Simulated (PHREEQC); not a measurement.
A solution holds 55 mmol/kgw Cu(NO3)2 and 120 mmol/kgw KCl, at 85 °C. Closed to the air; pH follows from the charge balance.

Computed with PHREEQC (ion-association model, wateq4f.dat).

### Question
Give the saturation index SI = log(IAP/K) of Tenorite (CuO), Cu(OH)2 (Cu(OH)2), Cu2(OH)3NO3 (Cu2(OH)3NO3), Atacamite (Cu2(OH)3Cl), before anything precipitates. Which could form?

### Answer
Tenorite -0.10; Cu(OH)2 -1.13; Cu2(OH)3NO3 -0.84; Atacamite +1.18. Supersaturated: Atacamite. (pH 3.87.)

Away from 25 °C the constants follow the database's enthalpies or fits; those with neither stay at their 25 °C values.
